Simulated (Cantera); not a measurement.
Predominance diagram of Fe at 1350 K against the partial pressures of O2 and S2 (log10, bar). Source: NASA polynomial tables (part measured, part estimated), evaluated in Cantera. Candidates: Fe(γ), FeO(s), FeS(s), Fe2O3(s), Fe3O4(s). Only these pure phases compete in this equilibrium. FeO, FeS: taken at fixed stoichiometry.

Task: Which phase is stable at these pairs, and which metal-bearing vapour leads over it? (-13.9, -1.6); (-19.4, -12.8); (-12.5, -11.2); (-6.9, -11.2); (-13.9, -6.4); (-16.7, -3.2); (-8.3, -9.6)

Result: 
```tsv
log p(O2)	log p(S2)	phase	chief vapour	log p (bar)
-13.9	-1.6	FeS(s)	Fe	-10.5
-19.4	-12.8	Fe(γ)	Fe	-8.4
-12.5	-11.2	FeO(s)	Fe	-9.3
-6.9	-11.2	Fe3O4(s)	FeO	-12.1
-13.9	-6.4	FeO(s)	Fe	-8.6
-16.7	-3.2	FeS(s)	Fe	-9.7
-8.3	-9.6	Fe3O4(s)	Fe	-11.7
```
